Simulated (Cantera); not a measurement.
Cantera with NASA thermochemical tables; ideal gases at 1 bar, condensed phases pure. Values are per mole of reaction as written; species without (g) are pure solids or liquids, kept so even where they would boil at 1 bar.

Task: Between 500 and 1100 K, where is each reaction favourable under standard conditions?
- CCl4(g) + 4 FeCl2(g) = C + 2 Fe2Cl6(g)
- C + 4 FeCl3(g) = 4 FeCl2(g) + CCl4(g)
- C + 4 FeCl3 = 4 FeCl2(g) + CCl4(g)

Result: 
- CCl4(g) + 4 FeCl2(g) = C + 2 Fe2Cl6(g): ΔG° is -437 kJ at 500 K and -202 kJ at 1100 K; it stays negative (K > 1). ΔH° is -622 kJ and ΔS° -382 J/K at 1100 K.
- C + 4 FeCl3(g) = 4 FeCl2(g) + CCl4(g): ΔG° is 291 kJ at 500 K and 217 kJ at 1100 K; it stays positive (K < 1). ΔH° is 353 kJ and ΔS° 124 J/K at 1100 K.
- C + 4 FeCl3 = 4 FeCl2(g) + CCl4(g): ΔG° is 477 kJ at 500 K and 160 kJ at 1100 K; it stays positive (K < 1). ΔH° is 623 kJ and ΔS° 421 J/K at 1100 K.
